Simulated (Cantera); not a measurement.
Feed: 1 mol Ti(NMe2)4, 0.11 mol O2, at 1250 °C and 0.133 bar.

These are equilibrium values from Cantera (NASA tables, ideal gas, pure condensed phases), not measurements of a reactor. The feed counts by its element totals alone. TiN: taken at fixed stoichiometry. The numbers say what is thermodynamically allowed, not how fast it happens.

```
species              before    after
-----------------  --------  -------
H2                    0.874    0.385
CO                   0.0160    0.315
H2O                 2.73e-6    0.160
CO2                 1.86e-8   0.0488
N2                    0.109   0.0909
CH4                0.000235  6.70e-9
HCN                0.000383  3.41e-8
C2H2 (acetylene)    1.03e-5    <1e-9
H                   5.92e-5  3.93e-5
C(graphite), mol       7.77        0
TiN(s), mol            1.00        0
TiO2(rutile), mol         0     1.00
```
Gas species are given as mole fractions.

Question: What was changed between the two runs?
A. O2 from 0.11 to 0.17 mol
B. pressure from 0.133 bar to 13.3 mbar
C. temperature from 1250 °C to 1425 °C
D. O2 from 0.11 to 7.3 mol

Answer: D, O2 from 0.11 to 7.3 mol. Gases not in the tables: TiO(OH)2
